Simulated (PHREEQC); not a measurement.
Part of a PHREEQC output (ion-association model, wateq4f.dat) (species under 1e-09 mol/kgw left out):

```
Initial solution 1.

-----------------------------Solution composition------------------------------

	Elements           Molality       Moles

	B                 4.000e-04   4.000e-04
	Cl                3.900e-04   3.900e-04
	F                 1.600e-03   1.600e-03
	Fe(3)             1.300e-04   1.300e-04
	N(-3)             2.700e-02   2.700e-02
	S(6)              2.700e-02   2.700e-02

----------------------------Description of solution----------------------------

                                       pH  =   1.852      Charge balance
                                       pe  =   4.000
                        Activity of water  =   0.999
                 Ionic strength (mol/kgw)  =   5.599e-02
                       Mass of water (kg)  =   1.000e+00
                 Total alkalinity (eq/kg)  =  -2.886e-02
                       Temperature (°C)  =  25.00
                  Electrical balance (eq)  =   2.644e-14
 Percent error, 100*(Cat-|An|)/(Cat+|An|)  =   0.00
                               Iterations  =  14
                                  Total H  = 1.111502e+02
                                  Total O  = 5.561540e+01

----------------------------Distribution of species----------------------------

                                               Log       Log       Log    mole V
   Species          Molality    Activity  Molality  Activity     Gamma  cm³/mol

   H+              1.657e-02   1.407e-02    -1.781    -1.852    -0.071      0.00
   H2O             5.551e+01   9.988e-01     1.744    -0.001     0.000     18.07
B             4.000e-04
   H3BO3           3.934e-04   3.985e-04    -3.405    -3.400     0.006     (0)
   BF4-            4.200e-06   3.328e-06    -5.377    -5.478    -0.101     (0)
   BF2(OH)2-       1.197e-06   9.483e-07    -5.922    -6.023    -0.101     (0)
   BF3OH-          1.163e-06   9.217e-07    -5.934    -6.035    -0.101     (0)
   BF(OH)3-        1.260e-08   9.985e-09    -7.900    -8.001    -0.101     (0)
Cl            3.900e-04
   Cl-             3.900e-04   3.141e-04    -3.409    -3.503    -0.094     (0)
   FeCl+2          4.157e-09   1.867e-09    -8.381    -8.729    -0.348     (0)
F             1.600e-03
   HF              1.311e-03   1.328e-03    -2.882    -2.877     0.006     (0)
   F-              7.830e-05   6.293e-05    -4.106    -4.201    -0.095     (0)
   FeF2+           6.008e-05   4.918e-05    -4.221    -4.308    -0.087     (0)
   FeF+2           4.371e-05   1.963e-05    -4.359    -4.707    -0.348     (0)
   FeF3            4.843e-06   4.906e-06    -5.315    -5.309     0.006     (0)
   H2F2            4.535e-06   4.594e-06    -5.343    -5.338     0.006     (0)
   BF4-            4.200e-06   3.328e-06    -5.377    -5.478    -0.101     (0)
   BF2(OH)2-       1.197e-06   9.483e-07    -5.922    -6.023    -0.101     (0)
   BF3OH-          1.163e-06   9.217e-07    -5.934    -6.035    -0.101     (0)
   HF2-            3.989e-07   3.206e-07    -6.399    -6.494    -0.095     (0)
   BF(OH)3-        1.260e-08   9.985e-09    -7.900    -8.001    -0.101     (0)
Fe(3)         1.300e-04
   FeF2+           6.008e-05   4.918e-05    -4.221    -4.308    -0.087     (0)
   FeF+2           4.371e-05   1.963e-05    -4.359    -4.707    -0.348     (0)
   FeSO4+          1.678e-05   1.374e-05    -4.775    -4.862    -0.087     (0)
   FeF3            4.843e-06   4.906e-06    -5.315    -5.309     0.006     (0)
   Fe(SO4)2-       2.348e-06   1.913e-06    -5.629    -5.718    -0.089     (0)
   FeHSO4+2        1.175e-06   5.175e-07    -5.930    -6.286    -0.356     (0)
   Fe+3            8.574e-07   1.968e-07    -6.067    -6.706    -0.639     (0)
   FeOH+2          2.009e-07   9.022e-08    -6.697    -7.045    -0.348     (0)
   FeCl+2          4.157e-09   1.867e-09    -8.381    -8.729    -0.348     (0)
   Fe(OH)2+        2.580e-09   2.121e-09    -8.588    -8.673    -0.085     (0)
N(-3)         2.700e-02
   NH4+            2.496e-02   2.034e-02    -1.603    -1.692    -0.089     (0)
   NH4SO4-         2.037e-03   1.667e-03    -2.691    -2.778    -0.087     (0)
S(6)          2.700e-02
   SO4-2           1.424e-02   6.365e-03    -1.846    -2.196    -0.350     (0)
   HSO4-           1.070e-02   8.706e-03    -1.971    -2.060    -0.089     (0)
   NH4SO4-         2.037e-03   1.667e-03    -2.691    -2.778    -0.087     (0)
   FeSO4+          1.678e-05   1.374e-05    -4.775    -4.862    -0.087     (0)
   Fe(SO4)2-       2.348e-06   1.913e-06    -5.629    -5.718    -0.089     (0)
   FeHSO4+2        1.175e-06   5.175e-07    -5.930    -6.286    -0.356     (0)

------------------------------Saturation indices-------------------------------

  Phase               SI** log IAP   log K(298 K,   1 atm)

  Fe(OH)2.7Cl.3     0.28     -2.76   -3.04  Fe(OH)2.7Cl0.3
  Fe(OH)3(a)       -6.04     -1.15    4.89  Fe(OH)3
  Goethite         -0.15     -1.15   -1.00  FeOOH
  H2(g)           -11.70    -14.85   -3.15  H2
  H2O(g)           -1.51     -0.00    1.51  H2O
  Hematite          1.71     -2.30   -4.01  Fe2O3
  JarositeH        -9.87    -15.26   -5.39  (H3O)Fe3(SO4)2(OH)6
  Maghemite        -8.69     -2.30    6.39  Fe2O3
  NH3(g)          -10.85     -9.08    1.77  NH3
  O2(g)           -59.78    -62.67   -2.89  O2

**For a gas, SI = log10(fugacity). Fugacity = pressure * phi / 1 atm.
  For ideal gases, phi = 1.
```

Q: What share of the B does its main species hold, and what mean charge does dissolved B carry?

A: H3BO3 holds 98 % of the B; over all its species the charge per B is -0.02.

No solid was allowed to form. The solution is supersaturated, for example in Hematite (slow to form), so a real one may precipitate; this is no full list. Real BF4- forms and hydrolyses slowly; the run takes it at equilibrium. Fluoro complexes past AlF4- and FeF3 are missing from the database. Rows of some solids may be left out of the saturation table. The pe isn't typed and stays at its default of 4, so the indices of metals, sulfur and redox gases mean little.
